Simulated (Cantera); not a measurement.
## Stirred combustor or abatement burner

A perfectly stirred reactor is fed with 4.85 % C₂H₄, 19.9 % O₂, 75.2 % N₂, at 0.870 bar; it is adiabatic with a 798 K inlet, and is followed from long to short residence time, starting on the burning branch (τ in s: 0.052, 0.026, 0.013, 0.0065, 0.0033, 0.0016, 0.00083, 0.00042, 0.00021, 0.0001, 5.3e-05, 2.6e-05).

Model: GRI-Mech 3.0 (53 species, 325 reactions), integrated in Cantera. GRI-Mech 3.0 was tuned for natural gas; its chemistry of ethylene as a main component is partial and can be far from experiment.

```
τ (s)    T (K)    x C₂H₄    x O₂     x CH₃    x NO₂    x HCN       x H
-------  -----  --------  ------  --------  -------  -------  --------
0.052     2348   1.26e-6  0.0534   1.76e-7  2.01e-6  1.10e-7  0.000606
0.026     2339   2.32e-6  0.0544   3.31e-7  1.36e-6  1.38e-7  0.000728
0.013     2321   4.09e-6  0.0554   5.99e-7  8.18e-7  1.50e-7  0.000969
0.0065    2290   6.91e-6  0.0567   1.04e-6  4.37e-7  1.45e-7   0.00143
0.0033    2247   1.12e-5  0.0580   1.74e-6  2.12e-7  1.34e-7   0.00219
0.0016    2189   1.89e-5  0.0596   3.00e-6  9.19e-8  1.30e-7   0.00344
0.00083   2129   3.10e-5  0.0612   4.97e-6  4.42e-8  1.42e-7   0.00497
0.00042   2064   5.41e-5  0.0630   8.59e-6  2.26e-8  1.80e-7   0.00685
0.00021   1997  0.000101  0.0653   1.56e-5  1.28e-8  2.55e-7   0.00877
0.00010   1926  0.000213  0.0691   3.17e-5  7.45e-9  4.10e-7    0.0102
5.3e-5    1861  0.000456  0.0749   6.39e-5  4.78e-9  6.69e-7    0.0103
2.6e-5    1758   0.00149  0.0885  0.000183  2.96e-9  1.26e-6   0.00806
```
x: mole fraction; the columns are a selection and need not sum to one.
